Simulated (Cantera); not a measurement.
Mixture: 3.45 % C2H4, 20.3 % O2, 76.3 % N2, equivalence ratio 0.51, at 760 Torr, adiabatic and at constant volume. Ignition delay is the time to a rise of 400 K.

Model: GRI-Mech 3.0 (53 species, 325 reactions), integrated in Cantera. GRI-Mech 3.0 was tuned for natural gas; its chemistry of ethylene as a main component is partial and can be far from experiment.

Q: Predict: delay at 1300 K; delay at 1500 K; delay at 1700 K; delay at 1900 K; apparent activation energy between 1800 and 2000 K.

A: 
- delay at 1300 K = 0.114 ms
- delay at 1500 K = 38.6 µs
- delay at 1700 K = 19.2 µs
- delay at 1900 K = 11.2 µs
- apparent activation energy between 1800 and 2000 K = 75 kJ/mol
